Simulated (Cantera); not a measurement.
A closed system holds: 1 mol Ti(NMe2)4, 0.9 mol C3H8, 20 mol N2, held at 1350 K.

Cantera equilibrium calculation (NASA polynomials, part measured and part estimated; ideal gas, pure solids and liquids). Candidate condensed phases: C, C6H6, C7H8, C8H18, Ti, TiC, TiN; 93 gas species. The feed counts by its element totals alone. TiN, TiC: taken at fixed stoichiometry. Condensed phases not in the tables: solid solutions among these carbides, nitrides and lower oxides. Equilibrium is a limit: real reactors are often held back by kinetics, nucleation or transport.

x: gas mole fraction; n: condensed amount in mol.

```csv
P (Pa),x N2,x H2,x CH4,x HCN,x H,n C(graphite),n TiC(s),n TiN(s)
10,0.585,0.415,___,0.000160,0.000153,9.69,1.00,0
63,0.585,0.415,___,0.000160,6.11e-5,9.69,1.00,0
400,0.579,0.420,___,0.000161,2.44e-5,10.7,0,1.00
2500,0.579,0.420,___,0.000161,9.77e-6,10.7,0,1.00
16000,0.580,0.420,___,0.000161,3.86e-6,10.7,0,1.00
100000,0.580,0.419,___,0.000161,1.54e-6,10.7,0,1.00
```

### Question
Complete the blanks.

### Answer

- 10, x CH4: 9.91e-8
- 63, x CH4: 6.25e-7
- 400, x CH4: 4.07e-6
- 2500, x CH4: 2.55e-5
- 16000, x CH4: 0.000163
- 100000, x CH4: 0.00101
